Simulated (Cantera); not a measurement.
What does this Cantera script print?

```python
import numpy as np
import cantera as ct

gas_names = """
    O3
""".split()
cond_names = """
    BaO(s) BaO(L) Ba(cr) Ba(L)
""".split()


# ... load() reads the species with a 1 bar reference pressure and builds the phases ...
species = {s.name: s for s in load("nasa_gas.yaml", gas_names) + load("nasa_condensed.yaml", cond_names)}
# Each term lists the table entries of one substance; the one whose range holds T is used.
reactions = {
    '3 BaO = O3(g) + 3 Ba':
        [(-3, ['BaO(s)', 'BaO(L)']), (1, ['O3']), (3, ['Ba(cr)', 'Ba(L)'])],
}


def pick(names, T):
    return next(species[n] for n in names if species[n].thermo.min_temp <= T <= species[n].thermo.max_temp)


results = []
for label, terms in reactions.items():
    print(label)
    print("     T/K   dH/kJ  dS/(J/K)   dG/kJ   log10 K")
    for T in [1198, 1348, 1498, 1648, 1798, 1948, 2098, 2248]:
        used = [(nu, pick(names, T)) for nu, names in terms]
        dH = sum(nu * s.thermo.h(T) for nu, s in used) / 1e6
        dS = sum(nu * s.thermo.s(T) for nu, s in used) / 1e3
        dG = dH - T * dS / 1e3
        logK = -dG * 1e6 / (ct.gas_constant * T * np.log(10))
        results.append((label, T, dH, dS, dG, logK, [s.name for _, s in used]))
        print(f"{T:8g} {dH:8.1f} {dS:8.1f} {dG:8.1f} {logK:8.2f}")
```

Output:

```
3 BaO = O3(g) + 3 Ba
     T/K   dH/kJ  dS/(J/K)   dG/kJ   log10 K
    1198   1804.7    221.6   1539.2   -67.11
    1348   1804.4    221.4   1505.9   -58.35
    1498   1804.0    221.1   1472.8   -51.35
    1648   1803.3    220.7   1439.6   -45.63
    1798   1802.6    220.3   1406.5   -40.86
    1948   1802.0    219.9   1373.5   -36.83
    2098   1801.3    219.6   1340.6   -33.38
    2248   1800.8    219.4   1307.6   -30.38
```

Source: NASA polynomial tables (part measured, part estimated), evaluated in Cantera. Condensed species are held in their standard states even where they would react or evaporate.
